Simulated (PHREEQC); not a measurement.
Part of a PHREEQC output (Pitzer model, pitzer.dat) (species under 1e-09 mol/kgw left out):

```
Initial solution 1.

-----------------------------Solution composition------------------------------

	Elements           Molality       Moles

	Cl                6.570e-03   6.570e-03
	Mn                4.200e-04   4.200e-04
	Na                1.700e-04   1.700e-04
	S(6)              4.200e-04   4.200e-04

----------------------------Description of solution----------------------------

                                       pH  =   2.239      Charge balance
                                       pe  =   4.000
    Specific Conductance (µS/cm,  15°C)  = 2061
                        Density (g/cm³)  =   0.99929
                               Volume (L)  =   1.00102
                        Activity of water  =   1.000
                 Ionic strength (mol/kgw)  =   8.056e-03
                       Mass of water (kg)  =   1.000e+00
                 Total alkalinity (eq/kg)  =  -6.400e-03
                       Temperature (°C)  =  15.00
                  Electrical balance (eq)  =  -5.191e-15
 Percent error, 100*(Cat-|An|)/(Cat+|An|)  =  -0.00
                               Iterations  =  16
                         Gamma iterations  =   3
                      Osmotic coefficient  =   0.96640
                         Density of water  =   0.99910
                                  Total H  = 1.110188e+02
                                  Total O  = 5.550790e+01

----------------------------Distribution of species----------------------------

                                                    MacInnes  MacInnes
                                MacInnes       Log       Log       Log    mole V
   Species          Molality    Activity  Molality  Activity     Gamma  cm³/mol

   H+              6.303e-03   5.770e-03    -2.200    -2.239    -0.038      0.00
   H2O             5.551e+01   9.998e-01     1.744    -0.000     0.000     18.03
Cl            6.570e-03
   Cl-             6.570e-03   5.984e-03    -2.182    -2.223    -0.041     17.73
Mn            4.200e-04
   Mn+2            4.200e-04   2.864e-04    -3.377    -3.543    -0.166    -20.24
Na            1.700e-04
   Na+             1.700e-04   1.555e-04    -3.770    -3.808    -0.039     -2.01
S(6)          4.200e-04
   SO4-2           3.228e-04   2.119e-04    -3.491    -3.674    -0.183     13.08
   HSO4-           9.717e-05   8.866e-05    -4.012    -4.052    -0.040     39.50

------------------------------Saturation indices-------------------------------

  Phase               SI** log IAP   log K(288 K,   1 atm)

  H2O(g)           -1.77     -0.00    1.77  H2O
  Halite           -7.59     -6.03    1.56  NaCl
  Mirabilite       -9.58    -11.29   -1.71  Na2SO4:10H2O
  Thenardite      -11.04    -11.29   -0.25  Na2SO4

**For a gas, SI = log10(fugacity). Fugacity = pressure * phi / 1 atm.
  For ideal gases, phi = 1.
```

### Question
What share of the S does its main species hold, and what mean charge does dissolved S carry?

### Answer
SO4-2 holds 77 % of the S; over all its species the charge per S is -1.77.

No solid was allowed to form. Rows of some solids may be left out of the saturation table. The pe isn't typed and stays at its default of 4, so the indices of metals, sulfur and redox gases mean little. Solids whose constants lack an enthalpy keep their 25 °C log K in the table.
